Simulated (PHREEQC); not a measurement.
0.034 mol of Pyrite (FeS2) reacts with 1 kg of water holding 0.0067 mol KCl and 0.00025 mol H2SO4 at 25 °C by the database's rate law, with log area 1.1 (m² per mol), exponents 0.67, 0.5 (O2) and -0.11 (H+). O2 is buffered at 0.21 atm. No CO2 enters from the air. Only these solids could form: Hematite, Sylvite, Jarosite-K.

Equilibrium calculation in PHREEQC: ion-association model, phreeqc.dat.

### Question
Predict dissolved Fe (mol/kgw) at time (s) = 12500, 37500, 100000, 125000.

### Answer
```tsv
time (s)	dissolved Fe (mol/kgw)
12500	3.39e-11
37500	3.52e-11
100000	3.86e-11
125000	4.00e-11
```

Species that the database lacks are ignored.
